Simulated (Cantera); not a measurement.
Feed: 1 mol SiF₄, 0.47 mol C₂H₄, 32 mol H₂.

These are equilibrium values from Cantera (NASA tables, ideal gas, pure condensed phases), not measurements of a reactor. Candidate condensed phases: C, C₆H₆, C₇H₈, C₈H₁₈, Si, SiC; 113 gas species. The tables' values for SiF₂, SiF₃ are old estimates. Rates play no part.

Stable condensed phases, one row left out:

```
T in °C \ P in Pa
            100    270    720   1900   5200  14000  37000 100000
   2200       A      A      A      A      A      A      A      B
   2150       A      A      A      A      A      A      A      B
   2100       A      A      A      A      A      A      B      B
   2050       A      A      A      A      A      B      B      B
   1950       A      A      A      A      B      B      B      B
   1900       A      A      A      B      B      B      B      B
   1850       A      A      B      B      B      B      B      B
   1800       A      B      B      B      B      B      B      B
```

A: C; B: C + SiC.

**Question.** Give the row for 2000 °C.

**Answer.** 100: C; 270: C; 720: C; 1900: C; 5200: C + SiC; 14000: C + SiC; 37000: C + SiC; 100000: C + SiC.
